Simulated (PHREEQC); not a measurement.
PHREEQC input (ion-association model, phreeqc.dat):

```
SOLUTION 1
  temp 20
  units mol/kgw
  pH 7 charge
  F 0.085072
  N(-3) 7.2e-05
  Cl 0.0007
END
```

Output (species under 1e-12 mol/kgw left out):

```
Initial solution 1.

-----------------------------Solution composition------------------------------

	Elements           Molality       Moles

	Cl                7.000e-04   7.000e-04
	F                 8.507e-02   8.507e-02
	N(-3)             7.200e-05   7.200e-05

----------------------------Description of solution----------------------------

                                       pH  =   2.062      Charge balance
                                       pe  =   4.000
    Specific Conductance (µS/cm,  20°C)  = 3110
                        Density (g/cm³)  =   0.99897
                               Volume (L)  =   1.00276
                        Activity of water  =   0.998
                 Ionic strength (mol/kgw)  =   9.539e-03
                       Mass of water (kg)  =   1.000e+00
                 Total alkalinity (eq/kg)  =  -8.570e-02
                       Temperature (°C)  =  20.00
                  Electrical balance (eq)  =  -1.870e-11
 Percent error, 100*(Cat-|An|)/(Cat+|An|)  =  -0.00
                               Iterations  =   8
                                  Total H  = 1.110984e+02
                                  Total O  = 5.550622e+01

----------------------------Distribution of species----------------------------

                                               Log       Log       Log    mole V
   Species          Molality    Activity  Molality  Activity     Gamma  cm³/mol

   H+              9.467e-03   8.667e-03    -2.024    -2.062    -0.038      0.00
   H2O             5.551e+01   9.984e-01     1.744    -0.001     0.000     18.05
Cl            7.000e-04
   Cl-             7.000e-04   6.324e-04    -3.155    -3.199    -0.044     17.97
F             8.507e-02
   HF              7.433e-02   7.450e-02    -1.129    -1.128     0.001     12.26
   F-              6.940e-03   6.266e-03    -2.159    -2.203    -0.044     -1.33
   HF2-            1.899e-03   1.717e-03    -2.722    -2.765    -0.044     21.87
N(-3)         7.200e-05
   NH4+            7.200e-05   6.480e-05    -4.143    -4.188    -0.046     17.85
   NH3             2.968e-12   2.975e-12   -11.528   -11.527     0.001     24.19

------------------------------Saturation indices-------------------------------

  Phase               SI** log IAP   log K(293 K,   1 atm)

  H2(g)           -12.16    -15.25   -3.09  H2
  H2O(g)           -1.63     -0.00    1.63  H2O
  NH3(g)          -13.43    -11.53    1.90  NH3
  O2(g)           -60.66    -63.52   -2.85  O2

**For a gas, SI = log10(fugacity). Fugacity = pressure * phi / 1 atm.
  For ideal gases, phi = 1.
```

This is a speciation only: nothing precipitates in the calculation. Species that the database lacks are ignored. Rows of some solids may be left out of the saturation table. The pe isn't typed and stays at its default of 4, so the indices of metals, sulfur and redox gases mean little. The printed conductance leaves out ions that have no diffusion coefficient in the database.
